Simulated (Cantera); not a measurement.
Input (Python, Cantera):

```python
import numpy as np
import cantera as ct

gas = ct.Solution("gri30.yaml")
gas.TPX = 523, 55000, {'C2H4': 1, 'O2': 2.5, 'N2': 9.4, 'H2': 0.051}
inlet = ct.Reservoir(gas, clone=True)
gas.equilibrate("HP")  # start burning
reactor = ct.IdealGasConstPressureReactor(gas, energy="on", clone=False)
exhaust = ct.Reservoir(gas, clone=True)
tau = [0.026, 0.013, 0.0064, 0.0032, 0.0016, 0.00079, 0.00039, 0.00019, 9.6e-05, 4.8e-05, 2.4e-05, 1.2e-05, 5.9e-06][0]
for a, b in ((inlet, reactor), (reactor, exhaust)):
    ct.MassFlowController(a, b, mdot=lambda t: reactor.mass / tau)
net = ct.ReactorNet([reactor])
show = ['C2H4', 'O2', 'CH3', 'C2H2', 'CH2O', 'CH2', 'H']

rows = []
print(f"{'tau/s':>10s}{'T/K':>9s}" + "".join(f"{s:>11s}" for s in show))
for tau in [0.026, 0.013, 0.0064, 0.0032, 0.0016, 0.00079, 0.00039, 0.00019, 9.6e-05, 4.8e-05, 2.4e-05, 1.2e-05, 5.9e-06]:
    net.initial_time = 0.0
    net.advance(30 * tau)
    before = gas.X
    net.advance(40 * tau)
    drift = np.max(np.abs(gas.X - before) / (gas.X + 1e-9))
    rows.append([gas.T, *gas[show].X, drift])
    print(f"{tau:10.3e}{gas.T:9.1f}" + "".join(f"{x:11.3e}" for x in gas[show].X))
```

Result:

```
     tau/s      T/K       C2H4         O2        CH3       C2H2       CH2O        CH2          H
 2.600e-02   2401.2  2.962e-06  3.985e-03  1.159e-06  7.281e-06  5.309e-07  5.250e-07  5.767e-03
 1.300e-02   2369.6  5.197e-06  5.075e-03  1.808e-06  1.085e-05  8.403e-07  8.503e-07  7.062e-03
 6.400e-03   2327.5  9.153e-06  6.498e-03  2.851e-06  1.608e-05  1.319e-06  1.347e-06  8.881e-03
 3.200e-03   2279.7  1.609e-05  8.076e-03  4.590e-06  2.420e-05  2.078e-06  2.098e-06  1.108e-02
 1.600e-03   2229.9  2.904e-05  9.716e-03  7.740e-06  3.822e-05  3.404e-06  3.331e-06  1.347e-02
 7.900e-04   2181.8  5.491e-05  1.142e-02  1.387e-05  6.479e-05  5.938e-06  5.549e-06  1.574e-02
 3.900e-04   2138.2  1.085e-04  1.336e-02  2.621e-05  1.175e-04  1.101e-05  9.738e-06  1.744e-02
 1.900e-04   2094.8  2.303e-04  1.621e-02  5.314e-05  2.318e-04  2.209e-05  1.827e-05  1.817e-02
 9.600e-05   2041.5  5.187e-04  2.123e-02  1.125e-04  4.849e-04  4.665e-05  3.499e-05  1.745e-02
 4.800e-05   1929.1  1.588e-03  3.400e-02  3.003e-04  1.305e-03  1.241e-04  7.264e-05  1.394e-02
 2.400e-05    523.0  7.721e-02  1.930e-01 -1.508e-19 -1.503e-17 -2.141e-17  1.818e-33  1.837e-24
 1.200e-05    523.0  7.721e-02  1.930e-01 -2.687e-22 -2.696e-20 -3.839e-20 -1.204e-34  2.519e-24
 5.900e-06    523.0  7.721e-02  1.930e-01 -1.695e-23 -1.703e-21 -2.425e-21 -1.483e-35  2.381e-24
```

Detailed kinetics in Cantera: GRI-Mech 3.0 (53 species, 325 reactions). GRI-Mech 3.0 was tuned for natural gas; its chemistry of ethylene as a main component is partial and can be far from experiment.
